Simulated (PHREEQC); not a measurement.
PHREEQC input (ion-association model, phreeqc.dat):

```
SOLUTION 1
  temp 60
  units mol/kgw
  pH 7 charge
  P 0.078
  K 0.078
  F 0.00011
  Si 2.1e-07
END
```

Output:

```
Initial solution 1.

-----------------------------Solution composition------------------------------

	Elements           Molality       Moles

	F                 1.100e-04   1.100e-04
	K                 7.800e-02   7.800e-02
	P                 7.800e-02   7.800e-02
	Si                2.100e-07   2.100e-07

----------------------------Description of solution----------------------------

                                       pH  =   4.473      Charge balance
                                       pe  =   4.000
    Specific Conductance (µS/cm,  60°C)  = 13197
                        Density (g/cm³)  =   0.99039
                               Volume (L)  =   1.02042
                        Activity of water  =   0.997
                 Ionic strength (mol/kgw)  =   7.837e-02
                       Mass of water (kg)  =   1.000e+00
                 Total alkalinity (eq/kg)  =  -1.100e-04
                       Temperature (°C)  =  60.00
                  Electrical balance (eq)  =   1.037e-10
 Percent error, 100*(Cat-|An|)/(Cat+|An|)  =   0.00
                               Iterations  =   9
                                  Total H  = 1.111685e+02
                                  Total O  = 5.581822e+01

----------------------------Distribution of species----------------------------

                                               Log       Log       Log    mole V
   Species          Molality    Activity  Molality  Activity     Gamma  cm³/mol

   H+              4.074e-05   3.365e-05    -4.390    -4.473    -0.083      0.00
   OH-             3.729e-09   2.861e-09    -8.428    -8.543    -0.115     -3.54
   H2O             5.551e+01   9.973e-01     1.744    -0.001     0.000     18.32
F             1.100e-04
   F-              1.024e-04   7.854e-05    -3.990    -4.105    -0.115     -1.47
   HF              7.616e-06   7.755e-06    -5.118    -5.110     0.008     13.56
   HF2-            3.421e-09   2.677e-09    -8.466    -8.572    -0.107     22.93
   SiF6-2          1.438e-20   5.512e-21   -19.842   -20.259    -0.416     44.20
H(0)          1.153e-20
   H2              5.765e-21   5.870e-21   -20.239   -20.231     0.008     28.58
K             7.800e-02
   K+              7.798e-02   5.999e-02    -1.108    -1.222    -0.114      9.98
   KHPO4-          1.985e-05   1.572e-05    -4.702    -4.804    -0.102     36.64
O(0)          0.000e+00
   O2              0.000e+00   0.000e+00   -41.819   -41.811     0.008     32.38
P             7.800e-02
   H2PO4-          7.720e-02   6.111e-02    -1.112    -1.214    -0.102     32.63
   H3PO4           4.320e-04   4.399e-04    -3.365    -3.357     0.008     48.67
   HPO4-2          3.505e-04   1.344e-04    -3.455    -3.872    -0.416      5.98
   KHPO4-          1.985e-05   1.572e-05    -4.702    -4.804    -0.102     36.64
   PO4-3           3.371e-11   3.366e-12   -10.472   -11.473    -1.001    -24.64
Si            2.100e-07
   H4SiO4          2.100e-07   2.138e-07    -6.678    -6.670     0.008     50.07
   H3SiO4-         3.232e-12   2.502e-12   -11.490   -11.602    -0.111     28.27
   H2SiO4-2        8.223e-20   3.229e-20   -19.085   -19.491    -0.406     (0)
   SiF6-2          1.438e-20   5.512e-21   -19.842   -20.259    -0.416     44.20

------------------------------Saturation indices-------------------------------

  Phase               SI** log IAP   log K(333 K,   1 atm)

  Chalcedony       -3.48     -6.67   -3.19  SiO2
  H2(g)           -17.09    -20.23   -3.14  H2
  H2O(g)           -0.71     -0.00    0.71  H2O
  O2(g)           -38.75    -41.81   -3.06  O2
  Quartz           -3.15     -6.67   -3.52  SiO2
  SiO2(a)          -4.21     -6.67   -2.45  SiO2

**For a gas, SI = log10(fugacity). Fugacity = pressure * phi / 1 atm.
  For ideal gases, phi = 1.
```

This is a speciation only: nothing precipitates in the calculation. Species that the database lacks are ignored. Away from 25 °C the constants follow the database's enthalpies or fits; those with neither stay at their 25 °C values. SiF6-2 is the database's only silicon fluoride. Rows of some solids may be left out of the saturation table. The pe isn't typed and stays at its default of 4, so the indices of metals, sulfur and redox gases mean little. Solids whose constants lack an enthalpy keep their 25 °C log K in the table.
